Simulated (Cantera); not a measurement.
## Premixed flame

A freely propagating, adiabatic, planar premixed flame of 10.6 % CH₄, 0.349 % C₂H₆, 18.6 % O₂, 70.1 % N₂, 0.307 % H₂O, equivalence ratio 1.2, unburnt at 350 K and 1.01 bar; mixture-averaged transport, grid criteria slope 0.08 and curve 0.16, no radiation.

Cantera simulation using GRI-Mech 3.0 (53 species, 325 reactions); the numbers are that mechanism's predictions, not measurements. Burning velocities carry a grid error of a few per cent, more on coarse grids.

```tsv
z (mm)	T (K)	u (m/s)	x CH₄	x C₂H₆	x O₂	x H₂	x CH₂CO	x H₂O₂
-1.31	350	0.436	0.106	0.00349	0.186	0.00115	<1e-8	1.00e-8
-0.871	352	0.440	0.105	0.00348	0.185	0.00392	1.19e-8	1.94e-7
-0.653	363	0.455	0.104	0.00346	0.184	0.00778	1.37e-7	1.24e-6
-0.435	461	0.584	0.0976	0.00340	0.177	0.0159	3.53e-6	9.64e-6
-0.218	980	1.27	0.0656	0.00302	0.134	0.0277	7.16e-5	2.10e-5
-0.109	1417	1.85	0.0354	0.00182	0.0885	0.0332	0.000199	8.61e-6
0	1793	2.37	0.00860	0.000160	0.0408	0.0349	0.000166	1.13e-6
0.109	1950	2.57	0.000722	1.08e-6	0.0149	0.0311	2.26e-5	2.46e-7
0.218	1989	2.61	3.39e-5	<1e-8	0.00650	0.0287	1.10e-6	1.56e-7
0.435	2020	2.64	9.28e-8	<1e-8	0.00323	0.0286	<1e-8	1.25e-7
0.871	2055	2.68	<1e-8	<1e-8	0.00215	0.0287	<1e-8	9.40e-8
1.74	2094	2.73	<1e-8	<1e-8	0.00129	0.0281	<1e-8	6.29e-8
3.48	2126	2.76	<1e-8	<1e-8	0.000616	0.0276	<1e-8	3.61e-8
```
x: mole fraction of selected species; z is measured from the peak of heat release.

The laminar burning velocity is 43.6 cm/s and the thermal thickness comes out as 0.435 mm. The peak x(H₂) is 0.0351 and the peak x(CH₂CO) comes out as 0.000229. The peak x(H₂O₂) is 2.14e-5 and the grid points comes out as 156.
